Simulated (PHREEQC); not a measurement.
Part of a PHREEQC output (ion-association model, phreeqc.dat) (species under 1e-09 mol/kgw left out):

```
Initial solution 1.

-----------------------------Solution composition------------------------------

	Elements           Molality       Moles

	Cl                5.910e-01   5.910e-01
	Cu(2)             2.900e-01   2.900e-01
	Mn(2)             5.800e-03   5.800e-03
	S(6)              5.800e-03   5.800e-03

----------------------------Description of solution----------------------------

                                       pH  =   2.171      Charge balance
                                       pe  =   4.000
    Specific Conductance (µS/cm,  90°C)  = 70219
                        Density (g/cm³)  =   0.99956
                               Volume (L)  =   1.04072
                        Activity of water  =   0.989
                 Ionic strength (mol/kgw)  =   4.301e-01
                       Mass of water (kg)  =   1.000e+00
                 Total alkalinity (eq/kg)  =  -1.100e-02
                       Temperature (°C)  =  90.00
                  Electrical balance (eq)  =   3.246e-13
 Percent error, 100*(Cat-|An|)/(Cat+|An|)  =   0.00
                               Iterations  =  10
                                  Total H  = 1.110234e+02
                                  Total O  = 5.552942e+01

----------------------------Distribution of species----------------------------

                                               Log       Log       Log    mole V
   Species          Molality    Activity  Molality  Activity     Gamma  cm³/mol

   H+              9.040e-03   6.739e-03    -2.044    -2.171    -0.128      0.00
   H2O             5.551e+01   9.888e-01     1.744    -0.005     0.000     18.66
Cl            5.910e-01
   Cl-             3.477e-01   2.170e-01    -0.459    -0.664    -0.205     17.87
   CuCl+           1.956e-01   1.226e-01    -0.709    -0.912    -0.203     -6.37
   CuCl2           2.304e-02   2.544e-02    -1.637    -1.594     0.043     70.03
   MnCl+           1.270e-03   8.366e-04    -2.896    -3.077    -0.181      0.60
   CuCl3-          8.043e-05   5.042e-05    -4.095    -4.297    -0.203     (0)
   MnCl2           7.177e-05   7.925e-05    -4.144    -4.101     0.043     44.58
   MnCl3-          7.192e-06   4.736e-06    -5.143    -5.325    -0.181     42.23
   CuCl4-2         1.003e-06   1.887e-07    -5.999    -6.724    -0.726     (0)
Cu(2)         2.900e-01
   CuCl+           1.956e-01   1.226e-01    -0.709    -0.912    -0.203     -6.37
   Cu+2            6.975e-02   1.539e-02    -1.156    -1.813    -0.656    -26.89
   CuCl2           2.304e-02   2.544e-02    -1.637    -1.594     0.043     70.03
   CuSO4           1.569e-03   1.732e-03    -2.804    -2.761     0.043     17.28
   CuCl3-          8.043e-05   5.042e-05    -4.095    -4.297    -0.203     (0)
   CuCl4-2         1.003e-06   1.887e-07    -5.999    -6.724    -0.726     (0)
   Cu2(OH)2+2      1.882e-07   4.463e-08    -6.725    -7.350    -0.625     (0)
   CuOH+           3.602e-08   2.258e-08    -7.443    -7.646    -0.203     (0)
Mn(2)         5.800e-03
   Mn+2            4.290e-03   9.464e-04    -2.368    -3.024    -0.656    -17.77
   MnCl+           1.270e-03   8.366e-04    -2.896    -3.077    -0.181      0.60
   MnSO4           1.609e-04   1.776e-04    -3.793    -3.750     0.043      7.65
   MnCl2           7.177e-05   7.925e-05    -4.144    -4.101     0.043     44.58
   MnCl3-          7.192e-06   4.736e-06    -5.143    -5.325    -0.181     42.23
S(6)          5.800e-03
   SO4-2           2.109e-03   3.814e-04    -2.676    -3.419    -0.743     18.49
   HSO4-           1.961e-03   1.368e-03    -2.708    -2.864    -0.156     42.09
   CuSO4           1.569e-03   1.732e-03    -2.804    -2.761     0.043     17.28
   MnSO4           1.609e-04   1.776e-04    -3.793    -3.750     0.043      7.65

------------------------------Saturation indices-------------------------------

  Phase               SI** log IAP   log K(363 K,   1 atm)

  H2(g)           -12.61    -15.72   -3.12  H2
  H2O(g)           -0.17     -0.00    0.16  H2O
  Hausmannite     -31.55     16.28   47.83  Mn3O4
  Manganite       -17.86      7.48   25.34  MnOOH
  O2(g)           -40.61    -43.72   -3.11  O2
  Pyrochroite     -13.89      1.31   15.20  Mn(OH)2
  Pyrolusite      -19.19     13.65   32.84  MnO2:H2O

**For a gas, SI = log10(fugacity). Fugacity = pressure * phi / 1 atm.
  For ideal gases, phi = 1.
```

Task: What share of the Cl does its main species hold, and what mean charge does dissolved Cl carry?

Result: Cl- holds 59 % of the Cl; over all its species the charge per Cl is -0.26.

Precipitation was switched off in this run. Species that the database lacks are ignored. Constants without temperature data keep their 25 °C values here. Rows of some solids may be left out of the saturation table. The pe isn't typed and stays at its default of 4, so the indices of metals, sulfur and redox gases mean little. The printed conductance leaves out ions that have no diffusion coefficient in the database. Solids whose constants lack an enthalpy keep their 25 °C log K in the table.
